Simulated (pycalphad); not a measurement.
**Phase fractions of Hf-39.9B (at.%)**

Source of the numbers: pycalphad with the COST 507 light-alloy database (1999); pressure 1 atm. The data set is of 1999 and partly superseded. Amounts are mole fractions of atoms. Kinetics are ignored, which matters at the lower temperatures.

```
T (°C)  liquid    B2M     BM    bcc    hcp
------  ------  -----  -----  -----  -----
2827     1.000      -      -      -      -
2627       [?]    [?]      -      -      -
2427     0.727  0.273      -      -      -
2227       [?]    [?]      -      -      -
2027     0.331      -  0.669      -      -
1827         -      -  0.795  0.205      -
1627         -      -  0.794      -  0.206
1427         -      -  0.795      -  0.205
1227         -      -  0.797      -  0.203
1027         -      -  0.797      -  0.203
827          -      -  0.798      -  0.202
627          -      -  0.798      -  0.202
427          -      -  0.798      -  0.202
227          -      -  0.798      -  0.202
```

Task: Some entries are withheld; supply them.

Result: 
- 2627, liquid: 0.841
- 2627, B2M: 0.159
- 2227, liquid: 0.642
- 2227, B2M: 0.358

Database names, with the compositions (at.%) that they take in these runs: B2M: B 67 Hf 33; BM: Hf 50 B 50.
